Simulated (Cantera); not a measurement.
Cantera with NASA thermochemical tables; ideal gases at 1 bar, condensed phases pure. Values are per mole of reaction as written; species without (g) are pure solids or liquids, kept so even where they would boil at 1 bar. TiO: taken at fixed stoichiometry.

a) Zr + O2(g) → ZrO2
b) 2 Cu + O2(g) → 2 CuO
c) 1.5 Fe + O2(g) → 0.5 Fe3O4
d) 2 Ti + O2(g) → 2 TiO
e) C + O2(g) → CO2(g)

Q: Order these by ΔG° at 925 K, most negative first.

A: a (-922 kJ), d (-907 kJ), c (-407 kJ), e (-396 kJ), b (-145 kJ)
